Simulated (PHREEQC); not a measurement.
PHREEQC input (ion-association model, phreeqc.dat):

```
SOLUTION 1
  temp 25
  units mmol/kgw
  pH 7 charge
  N(-3) 5.5
  B 0.14
  P 0.32
  K 0.96
END
```

Output (species under 1e-10 mol/kgw left out):

```
Initial solution 1.

-----------------------------Solution composition------------------------------

	Elements           Molality       Moles

	B                 1.400e-04   1.400e-04
	K                 9.600e-04   9.600e-04
	N(-3)             5.500e-03   5.500e-03
	P                 3.200e-04   3.200e-04

----------------------------Description of solution----------------------------

                                       pH  =  10.600      Charge balance
                                       pe  =   4.000
    Specific Conductance (µS/cm,  25°C)  = 198
                        Density (g/cm³)  =   0.99708
                               Volume (L)  =   1.00311
                        Activity of water  =   1.000
                 Ionic strength (mol/kgw)  =   1.535e-03
                       Mass of water (kg)  =   1.000e+00
                 Total alkalinity (eq/kg)  =   6.140e-03
                       Temperature (°C)  =  25.00
                  Electrical balance (eq)  =   1.777e-14
 Percent error, 100*(Cat-|An|)/(Cat+|An|)  =   0.00
                               Iterations  =   8
                                  Total H  = 1.110302e+02
                                  Total O  = 5.550834e+01

----------------------------Distribution of species----------------------------

                                               Log       Log       Log    mole V
   Species          Molality    Activity  Molality  Activity     Gamma  cm³/mol

   OH-             4.211e-04   4.030e-04    -3.376    -3.395    -0.019     -4.10
   H2O             5.551e+01   9.999e-01     1.744    -0.000     0.000     18.07
B             1.400e-04
   H2BO3-          1.344e-04   1.286e-04    -3.872    -3.891    -0.019     (0)
   H3BO3           5.612e-06   5.614e-06    -5.251    -5.251     0.000     39.23
K             9.600e-04
   K+              9.595e-04   9.182e-04    -3.018    -3.037    -0.019      9.02
   KHPO4-          4.912e-07   4.705e-07    -6.309    -6.327    -0.019     38.12
N(-3)         5.500e-03
   NH3             5.258e-03   5.259e-03    -2.279    -2.279     0.000     24.42
   NH4+            2.424e-04   2.318e-04    -3.616    -3.635    -0.019     17.97
P             3.200e-04
   HPO4-2          3.124e-04   2.628e-04    -3.505    -3.580    -0.075      6.74
   PO4-3           6.994e-06   4.717e-06    -5.155    -5.326    -0.171    -23.18
   KHPO4-          4.912e-07   4.705e-07    -6.309    -6.327    -0.019     38.12
   H2PO4-          1.110e-07   1.063e-07    -6.955    -6.973    -0.019     33.22

------------------------------Saturation indices-------------------------------

  Phase               SI** log IAP   log K(298 K,   1 atm)

  H2(g)           -29.25    -32.35   -3.10  H2
  H2O(g)           -1.50     -0.00    1.50  H2O
  NH3(g)           -4.08     -2.28    1.80  NH3
  O2(g)           -24.79    -27.68   -2.89  O2

**For a gas, SI = log10(fugacity). Fugacity = pressure * phi / 1 atm.
  For ideal gases, phi = 1.
```

No solid was allowed to form. Complexes and solids missing from the database can't appear. Rows of some solids may be left out of the saturation table. The pe isn't typed and stays at its default of 4, so the indices of metals, sulfur and redox gases mean little. The printed conductance leaves out ions that have no diffusion coefficient in the database.
